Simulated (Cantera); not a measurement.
A closed system holds: 1 mol acetone, 40 mol H2, 0.37 mol N2, at 2302 °C and 133 Pa.

These are equilibrium values from Cantera (NASA tables, ideal gas, pure condensed phases), not measurements of a reactor. Candidate condensed phases: C, C6H6, C7H8, C8H18, H2O; 136 gas species. The feed counts by its element totals alone. Rates play no part.

Base state: H 0.586, H2 0.382, CO 0.0159, C2H2 (acetylene) 0.00562, N2 0.00387, HCN 0.00327, C3 0.00116, C2H 0.000722 (mole fractions); condensed: C(graphite).

Q: What changes in the equilibrium state with this change: N2 from 0.37 to 34 mol?

A: 
```tsv
species	before	after
H	0.586	0.432
N2	0.00387	0.333
H2	0.382	0.207
HCN	0.00327	0.0131
CO	0.0159	0.0100
C2N2	4.65e-7	1.39e-5
C4H2	3.42e-5	2.23e-6
CN	0.000322	0.00176
C2H2 (acetylene)	0.00562	0.00106
C3	0.00116	0.000236
C(graphite), mol	0.685	0
```
